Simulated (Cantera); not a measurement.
An isothermal, constant-pressure homogeneous reactor starts with CH₄ : H₂O : H₂ = 1 : 0.84 : 0.21 (molar parts), at 1350 K and 5.00 bar. Integrator tolerance rtol = 1e-08.

Cantera simulation using GRI-Mech 3.0 (53 species, 325 reactions); the numbers are that mechanism's predictions, not measurements.

Question: What does this change do: CH4 1 to 0.26 parts?

Answer: 
| quantity | before | after |
|---|---|---|
| x(CH₄) at 2.00 s | 0.386 (gas-phase equilibrium 0.0447) | 0.174 (gas-phase equilibrium 5.85e-5) |
| x(H₂O) at 2.00 s | 0.387 (gas-phase equilibrium 0.00156) | 0.631 (gas-phase equilibrium 0.288) |
| x(H₂) at 2.00 s | 0.188 (gas-phase equilibrium 0.729) | 0.184 (gas-phase equilibrium 0.570) |
| x(H₂O₂) at 2.00 s | <1e-12 (gas-phase equilibrium <1e-12) | <1e-12 (gas-phase equilibrium <1e-12) |
| x(CH₂CO) at 2.00 s | 3.95e-6 (gas-phase equilibrium 6.79e-8) | 1.82e-6 (gas-phase equilibrium 5.73e-11) |

Question: What does this change do: pressure from 5.00 bar to 100.0 Torr?

Answer: 
| quantity | before | after |
|---|---|---|
| x(CH₄) at 2.00 s | 0.386 (gas-phase equilibrium 0.0447) | 0.470 (gas-phase equilibrium 0.0309) |
| x(H₂O) at 2.00 s | 0.387 (gas-phase equilibrium 0.00156) | 0.405 (gas-phase equilibrium 1.68e-6) |
| x(H₂) at 2.00 s | 0.188 (gas-phase equilibrium 0.729) | 0.118 (gas-phase equilibrium 0.741) |
| x(H₂O₂) at 2.00 s | <1e-12 (gas-phase equilibrium <1e-12) | <1e-12 (gas-phase equilibrium <1e-12) |
| x(CH₂CO) at 2.00 s | 3.95e-6 (gas-phase equilibrium 6.79e-8) | 1.26e-6 (gas-phase equilibrium 4.59e-8) |
